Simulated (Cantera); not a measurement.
What does this Cantera script print?

```python
import numpy as np
import cantera as ct

gas = ct.Solution("gri30.yaml")
gas.TPX = 348, 220000, {'C2H6': 1, 'O2': 2.69, 'N2': 10.5, 'H2': 0.68}
flame = ct.FreeFlame(gas, width=0.023)
flame.set_refine_criteria(ratio=3, slope=0.08, curve=0.16)
flame.transport_model = "mixture-averaged"
flame.solve(loglevel=0, auto=True)
z, T = flame.grid, flame.T
thick = (T[-1] - T[0]) / np.gradient(T, z).max()
show = ['C2H6', 'O2', 'N2O', 'C2H', 'H', 'HCN']
print(f"laminar burning velocity  {flame.velocity[0] * 100:.3f} cm/s")
print(f"burnt temperature         {T[-1]:.1f} K")
print(f"thermal thickness         {thick * 1e3:.4f} mm")
print(f"grid points               {len(z)}")
z0 = z[flame.heat_release_rate.argmax()]
print(f"{'z/mm':>9s}{'T/K':>9s}{'u/(m/s)':>9s}" + "".join(f"{s:>11s}" for s in show))
rows = []
for k in (-3, -2, -1.5, -1, -0.5, -0.25, 0, 0.25, 0.5, 1, 2, 4, 8):
    zz = z0 + k * thick
    rows.append([k * thick, np.interp(zz, z, T), np.interp(zz, z, flame.velocity),
                 *(np.interp(zz, z, flame.X[gas.species_index(s)]) for s in show)])
    print(f"{rows[-1][0] * 1e3:9.3f}{rows[-1][1]:9.1f}{rows[-1][2]:9.3f}" + "".join(f"{x:11.3e}" for x in rows[-1][3:]))
```

Result:

```
laminar burning velocity  26.767 cm/s
burnt temperature         2041.5 K
thermal thickness         0.2962 mm
grid points               143
     z/mm      T/K  u/(m/s)       C2H6         O2        N2O        C2H          H        HCN
   -0.889    348.7    0.268  6.719e-02  1.807e-01  8.365e-13  4.704e-31  6.201e-17  5.579e-10
   -0.592    353.0    0.272  6.707e-02  1.802e-01  9.043e-12  2.920e-28  6.227e-16  6.050e-09
   -0.444    370.5    0.286  6.676e-02  1.788e-01  6.787e-11  1.083e-25  1.193e-14  4.542e-08
   -0.296    485.8    0.379  6.409e-02  1.695e-01  9.166e-10  2.990e-20  2.242e-11  5.983e-07
   -0.148    960.9    0.773  4.316e-02  1.232e-01  8.747e-09  1.376e-11  4.177e-06  5.209e-06
   -0.074   1364.3    1.124  1.750e-02  7.823e-02  1.963e-08  1.325e-08  1.395e-04  1.128e-05
    0.000   1730.5    1.454  1.094e-03  3.326e-02  3.025e-08  7.867e-07  1.403e-03  2.141e-05
    0.074   1911.3    1.612  1.310e-05  1.016e-02  2.489e-08  1.874e-06  2.955e-03  3.376e-05
    0.148   1974.6    1.664  1.011e-06  2.930e-03  1.610e-08  1.181e-06  3.282e-03  3.996e-05
    0.296   2009.4    1.690  4.645e-08  3.152e-04  9.160e-09  3.728e-07  2.782e-03  3.941e-05
    0.592   2024.5    1.700  1.910e-09  2.246e-05  6.597e-09  7.590e-08  1.999e-03  3.166e-05
    1.185   2032.4    1.706  8.027e-11  6.732e-06  5.499e-09  1.152e-08  1.361e-03  2.208e-05
    2.370   2037.2    1.710  3.856e-12  2.791e-06  4.942e-09  1.628e-09  8.808e-04  1.410e-05
```

Computed with Cantera and GRI-Mech 3.0 (53 species, 325 reactions). Burning velocities carry a grid error of a few per cent, more on coarse grids.
